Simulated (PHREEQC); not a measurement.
A solution holds 0.051 mol/kgw CaCl2 and 0.00063 mol/kgw KHF2, at 25 °C. Closed to the air; pH follows from the charge balance.

Equilibrium calculation in PHREEQC: ion-association model, phreeqc.dat.

**Question.** Give the saturation index SI = log(IAP/K) of Fluorite (CaF2), Sylvite (KCl), before anything precipitates. Which could form?

**Answer.** Fluorite +2.55; Sylvite -5.36. Supersaturated: Fluorite. (pH 3.56.)

A positive SI says that a solid can form, not how fast.
